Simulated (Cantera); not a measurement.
Charge: 1 mol C2F6, 0.38 mol H2, at 2000 °C and 1330 Pa.

These are equilibrium values from Cantera (NASA tables, ideal gas, pure condensed phases), not measurements of a reactor. Candidate condensed phases: C, C6H6, C7H8, C8H18; 95 gas species. The feed counts by its element totals alone. Gases not in the tables: C2F6 and larger saturated fluorocarbons. Equilibrium is a limit: real reactors are often held back by kinetics, nucleation or transport.

Base state: CF2 0.324, HF 0.252, CF4 0.214, F 0.194, CF3 0.0136, CF 0.00292, C2F2 1.20e-5 (mole fractions); condensed: C(graphite).

### Question
What changes in the equilibrium state with this change: C2F6 replaced by c-C4F8?

### Answer
```tsv
species	before	after
CF2	0.324	0.344
CF4	0.214	0.240
F	0.194	0.199
HF	0.252	0.199
CF3	0.0136	0.0148
C2F4	9.41e-6	1.06e-5
C2F2	1.20e-5	1.28e-5
C(graphite), mol	0.331	1.70
```
The tables' values for C2F4 are old estimates; treat these amounts as uncertain.
